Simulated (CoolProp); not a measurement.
A single-stage vapour-compression cycle with the fluid: evaporating at 203.15 K (dew point), condensing at 253.15 K (bubble point), superheat 5 K, subcooling 5 K, compressor efficiency 0.65, no pressure losses. The same conditions are run with several fluids, on thermodynamics alone (safety and materials aside).

The numbers come from the reference Helmholtz-energy equation of state of each fluid (carbonyl sulfide: Lemmon 2006; CHF3 (R23): Penoncello 2003; hydrogen sulfide: Lemmon 2006; C2F6 (R116): Lemmon 2006; R125: Lemmon 2005; CH2F2 (R32): Tillner-Roth 1997) in CoolProp.

```tsv
fluid	cooling COP	pressure ratio	discharge temperature (K)	refrigerating effect (kJ/kg)	volumetric capacity (kJ/m³)
carbonyl sulfide	2.17	9.35	[?]	[?]	348
CHF3 (R23)	[?]	7.20	[?]	172	[?]
hydrogen sulfide	2.10	9.06	432.1	472	569
C2F6 (R116)	1.92	6.82	272.7	69.7	904
R125	[?]	11.2	295.4	128	272
CH2F2 (R32)	2.11	11.2	397.6	333	368
```

Task: What belongs in the gaps?

Result: 
- carbonyl sulfide, discharge temperature (K): 392.4
- carbonyl sulfide, refrigerating effect (kJ/kg): 271
- CHF3 (R23), cooling COP: 2.05
- CHF3 (R23), discharge temperature (K): 336.2
- CHF3 (R23), volumetric capacity (kJ/m³): 1430
- R125, cooling COP: 2.18
